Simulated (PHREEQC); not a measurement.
Part of a PHREEQC output (ion-association model, phreeqc.dat) (species under 1e-09 mol/kgw left out):

```
Initial solution 1.

-----------------------------Solution composition------------------------------

	Elements           Molality       Moles

	Cl                1.360e-01   1.360e-01
	Cu(2)             4.800e-02   4.800e-02
	K                 4.000e-02   4.000e-02
	N(5)              6.200e-03   6.200e-03

----------------------------Description of solution----------------------------

                                       pH  =   2.304      Charge balance
                                       pe  =   4.000
    Specific Conductance (µS/cm,  30°C)  = 16930
                        Density (g/cm³)  =   1.00353
                               Volume (L)  =   1.00628
                        Activity of water  =   0.996
                 Ionic strength (mol/kgw)  =   1.772e-01
                       Mass of water (kg)  =   1.000e+00
                 Total alkalinity (eq/kg)  =  -6.200e-03
                       Temperature (°C)  =  30.00
                  Electrical balance (eq)  =   2.685e-11
 Percent error, 100*(Cat-|An|)/(Cat+|An|)  =   0.00
                               Iterations  =   8
                                  Total H  = 1.110186e+02
                                  Total O  = 5.552482e+01

----------------------------Distribution of species----------------------------

                                               Log       Log       Log    mole V
   Species          Molality    Activity  Molality  Activity     Gamma  cm³/mol

   H+              6.200e-03   4.966e-03    -2.208    -2.304    -0.096      0.00
   H2O             5.551e+01   9.961e-01     1.744    -0.002     0.000     18.09
Cl            1.360e-01
   Cl-             1.294e-01   9.349e-02    -0.888    -1.029    -0.141     18.56
   CuCl+           6.177e-03   4.482e-03    -2.209    -2.349    -0.139     -0.08
   CuCl2           2.278e-04   2.373e-04    -3.642    -3.625     0.018     36.41
   CuCl3-          1.184e-07   8.588e-08    -6.927    -7.066    -0.139     (0)
Cu(2)         4.800e-02
   Cu+2            4.160e-02   1.400e-02    -1.381    -1.854    -0.473    -25.82
   CuCl+           6.177e-03   4.482e-03    -2.209    -2.349    -0.139     -0.08
   CuCl2           2.278e-04   2.373e-04    -3.642    -3.625     0.018     36.41
   CuCl3-          1.184e-07   8.588e-08    -6.927    -7.066    -0.139     (0)
   CuOH+           3.870e-08   2.808e-08    -7.412    -7.552    -0.139     (0)
   Cu2(OH)2+2      1.779e-09   5.621e-10    -8.750    -9.250    -0.500     (0)
K             4.000e-02
   K+              4.000e-02   2.877e-02    -1.398    -1.541    -0.143      9.48
N(5)          6.200e-03
   NO3-            6.200e-03   4.359e-03    -2.208    -2.361    -0.153     30.32

------------------------------Saturation indices-------------------------------

  Phase               SI** log IAP   log K(303 K,   1 atm)

  H2(g)           -12.67    -15.78   -3.11  H2
  H2O(g)           -1.38     -0.00    1.38  H2O
  O2(g)           -56.31    -59.24   -2.93  O2
  Sylvite          -3.49     -2.57    0.92  KCl

**For a gas, SI = log10(fugacity). Fugacity = pressure * phi / 1 atm.
  For ideal gases, phi = 1.
```

Task: What share of the Cl does its main species hold, and what mean charge does dissolved Cl carry?

Result: Cl- holds 95 % of the Cl; over all its species the charge per Cl is -0.91.

No solid was allowed to form. Rows of some solids may be left out of the saturation table. The pe isn't typed and stays at its default of 4, so the indices of metals, sulfur and redox gases mean little. The printed conductance leaves out ions that have no diffusion coefficient in the database.
